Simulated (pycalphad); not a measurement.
Phase fields of C-Ti as a text map

Source of the numbers: pycalphad with the COST 507 light-alloy database (1999); pressure 1 atm. These are 1990s assessments: newer ones move some temperatures and phases. Diffusion is slow at the low end, where real alloys seldom reach equilibrium.

Columns run from 0.2 at.% Ti, then 2 to 98 at.% in steps of 2, to 99.8 at.%; rows are temperatures in °C.

```
 3027 aaaaaaaaaaaaaaaabbbbbbbbbccdddccbbbbbbbbbbbbbbbbbbb
 2934 aaaaaaaaaaaaaaaaabbbbccccccddddccccbbbbbbbbbbbbbbbb
 2840 aaaaaaaaaaaaaaaaabbcccccccdddddccccccbbbbbbbbbbbbbb
 2747 eeeeeeeeeeeeeeeeeeeeeeeeeeddddddcccccccbbbbbbbbbbbb
 2654 eeeeeeeeeeeeeeeeeeeeeeeeeedddddddcccccccbbbbbbbbbbb
 2560 eeeeeeeeeeeeeeeeeeeeeeeeeedddddddcccccccccbbbbbbbbb
 2467 eeeeeeeeeeeeeeeeeeeeeeeeeedddddddccccccccccbbbbbbbb
 2374 eeeeeeeeeeeeeeeeeeeeeeeeeeddddddddccccccccccbbbbbbb
 2280 eeeeeeeeeeeeeeeeeeeeeeeeeeddddddddcccccccccccbbbbbb
 2187 eeeeeeeeeeeeeeeeeeeeeeeeeeddddddddcccccccccccbbbbbb
 2094 eeeeeeeeeeeeeeeeeeeeeeeeeeddddddddccccccccccccbbbbb
 2000 eeeeeeeeeeeeeeeeeeeeeeeeeedddddddddccccccccccccbbbb
 1907 eeeeeeeeeeeeeeeeeeeeeeeeeedddddddddccccccccccccbbbb
 1814 eeeeeeeeeeeeeeeeeeeeeeeeeedddddddddcccccccccccccbbb
 1720 eeeeeeeeeeeeeeeeeeeeeeeeeedddddddddccccccccccccccbb
 1627 eeeeeeeeeeeeeeeeeeeeeeeeeedddddddddffffffffffffffgg
 1534 eeeeeeeeeeeeeeeeeeeeeeeeeedddddddddffffffffffffffgg
 1440 eeeeeeeeeeeeeeeeeeeeeeeeeeddddddddffffffffffffffffg
 1347 eeeeeeeeeeeeeeeeeeeeeeeeeeddddddddffffffffffffffffg
 1254 eeeeeeeeeeeeeeeeeeeeeeeeeeddddddddffffffffffffffffg
 1160 eeeeeeeeeeeeeeeeeeeeeeeeeeddddddddffffffffffffffffg
 1067 eeeeeeeeeeeeeeeeeeeeeeeeeeddddddddffffffffffffffffg
  974 eeeeeeeeeeeeeeeeeeeeeeeeeedddddddfffffffffffffffffg
  880 eeeeeeeeeeeeeeeeeeeeeeeeeedddddddhhhhhhhhhhhhhhhhhi
  787 eeeeeeeeeeeeeeeeeeeeeeeeeedddddddhhhhhhhhhhhhhhhhhi
  694 eeeeeeeeeeeeeeeeeeeeeeeeeedddddddhhhhhhhhhhhhhhhhhi
  600 eeeeeeeeeeeeeeeeeeeeeeeeeedddddddhhhhhhhhhhhhhhhhhi
  507 eeeeeeeeeeeeeeeeeeeeeeeeeeddddddhhhhhhhhhhhhhhhhhhi
  414 eeeeeeeeeeeeeeeeeeeeeeeeeeddddddhhhhhhhhhhhhhhhhhhh
  320 eeeeeeeeeeeeeeeeeeeeeeeeeeddddddhhhhhhhhhhhhhhhhhhh
  227 eeeeeeeeeeeeeeeeeeeeeeeeeeddddddhhhhhhhhhhhhhhhhhhh
```

Key: a = graphite + liquid; b = liquid; c = fcc + liquid; d = fcc; e = fcc + graphite; f = bcc + fcc; g = bcc; h = fcc + hcp; i = hcp.

The fcc model also describes the rock-salt carbide or nitride (TiC, TiN, HfC).
